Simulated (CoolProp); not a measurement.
A single-stage vapour-compression cycle with the fluid: evaporating at 315.15 K (dew point), condensing at 336.15 K (bubble point), superheat 2 K, subcooling 0 K, compressor efficiency 0.7, no pressure losses. The same conditions are run with several fluids, on thermodynamics alone (safety and materials aside).

The numbers come from the reference Helmholtz-energy equation of state of each fluid (carbonyl sulfide: Lemmon 2006; 1,2-dichloroethane: Thol 2015; hydrogen sulfide: Lemmon 2006; R245fa: Akasaka 2015; R134a: Tillner-Roth 1994; CF3OCH3 (HFE-143m): Akasaka 2012) in CoolProp.

```csv
fluid,cooling COP,pressure ratio,discharge temperature (K),refrigerating effect (kJ/kg),volumetric capacity (kJ/m³)
carbonyl sulfide,8.70,1.55,356.8,194,10700
"1,2-dichloroethane",10.0,2.26,355.0,320,273
hydrogen sulfide,8.44,1.54,362.9,326,16400
R245fa,9.41,1.88,339.1,154,2270
R134a,8.65,1.68,343.7,130,6800
CF3OCH3 (HFE-143m),8.69,1.67,341.7,130,5720
```
